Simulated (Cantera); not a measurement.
An adiabatic, constant-pressure homogeneous reactor starts with CH₄ : CO : O₂ : N₂ = 1 : 1.3 : 4.49 : 16.9 (molar parts), at 1175 K and 3.40 bar. Integrator tolerance rtol = 1e-08.

Model: GRI-Mech 3.0 (53 species, 325 reactions), integrated in Cantera.

Question: What does this change do: initial temperature 1175 to 1325 K?

Answer: 
| quantity | before | after |
|---|---|---|
| time of steepest temperature rise | 19.2 ms | 2.37 ms |
| temperature at 0.300 s | 2385 K | 2484 K |
| equilibrium temperature | 2385 K | 2484 K |
| x(CH₄) at 0.300 s | <1e-12 (gas-phase equilibrium <1e-12) | <1e-12 (gas-phase equilibrium <1e-12) |
| x(CO) at 0.300 s | 0.00372 (gas-phase equilibrium 0.00372) | 0.00629 (gas-phase equilibrium 0.00629) |
| x(O₂) at 0.300 s | 0.0745 (gas-phase equilibrium 0.0745) | 0.0739 (gas-phase equilibrium 0.0739) |
| x(NO) at 0.300 s | 0.0107 (gas-phase equilibrium 0.0107) | 0.0127 (gas-phase equilibrium 0.0127) |
| x(CH₂) at 0.300 s | <1e-12 (gas-phase equilibrium <1e-12) | <1e-12 (gas-phase equilibrium <1e-12) |
| x(H₂O₂) at 0.300 s | 2.28e-7 (gas-phase equilibrium 2.28e-7) | 2.78e-7 (gas-phase equilibrium 2.78e-7) |
| x(CH₂CO) at 0.300 s | <1e-12 (gas-phase equilibrium <1e-12) | <1e-12 (gas-phase equilibrium <1e-12) |

Question: What does this change do: pressure from 3.40 bar to 0.480 bar?

Answer: 
```
quantity                                                            before                                    after
---------------------------------  ---------------------------------------  ---------------------------------------
time of steepest temperature rise                                  19.2 ms                                  83.9 ms
temperature at 0.300 s                                              2385 K                                   2340 K
equilibrium temperature                                             2385 K                                   2340 K
x(CH₄) at 0.300 s                    <1e-12 (gas-phase equilibrium <1e-12)    <1e-12 (gas-phase equilibrium <1e-12)
x(CO) at 0.300 s                   0.00372 (gas-phase equilibrium 0.00372)  0.00722 (gas-phase equilibrium 0.00720)
x(O₂) at 0.300 s                     0.0745 (gas-phase equilibrium 0.0745)    0.0758 (gas-phase equilibrium 0.0756)
x(NO) at 0.300 s                     0.0107 (gas-phase equilibrium 0.0107)  0.00934 (gas-phase equilibrium 0.00981)
x(CH₂) at 0.300 s                    <1e-12 (gas-phase equilibrium <1e-12)    <1e-12 (gas-phase equilibrium <1e-12)
x(H₂O₂) at 0.300 s                 2.28e-7 (gas-phase equilibrium 2.28e-7)  7.57e-8 (gas-phase equilibrium 7.55e-8)
x(CH₂CO) at 0.300 s                  <1e-12 (gas-phase equilibrium <1e-12)    <1e-12 (gas-phase equilibrium <1e-12)
```

Question: What does this change do: CH4 1 to 1.5 parts?

Answer: 
```
quantity                                                            before                                    after
---------------------------------  ---------------------------------------  ---------------------------------------
time of steepest temperature rise                                  19.2 ms                                  26.7 ms
temperature at 0.300 s                                              2385 K                                   2597 K
equilibrium temperature                                             2385 K                                   2597 K
x(CH₄) at 0.300 s                    <1e-12 (gas-phase equilibrium <1e-12)    <1e-12 (gas-phase equilibrium <1e-12)
x(CO) at 0.300 s                   0.00372 (gas-phase equilibrium 0.00372)    0.0172 (gas-phase equilibrium 0.0172)
x(O₂) at 0.300 s                     0.0745 (gas-phase equilibrium 0.0745)    0.0366 (gas-phase equilibrium 0.0366)
x(NO) at 0.300 s                     0.0107 (gas-phase equilibrium 0.0107)    0.0107 (gas-phase equilibrium 0.0107)
x(CH₂) at 0.300 s                    <1e-12 (gas-phase equilibrium <1e-12)    <1e-12 (gas-phase equilibrium <1e-12)
x(H₂O₂) at 0.300 s                 2.28e-7 (gas-phase equilibrium 2.28e-7)  3.55e-7 (gas-phase equilibrium 3.55e-7)
x(CH₂CO) at 0.300 s                  <1e-12 (gas-phase equilibrium <1e-12)    <1e-12 (gas-phase equilibrium <1e-12)
```
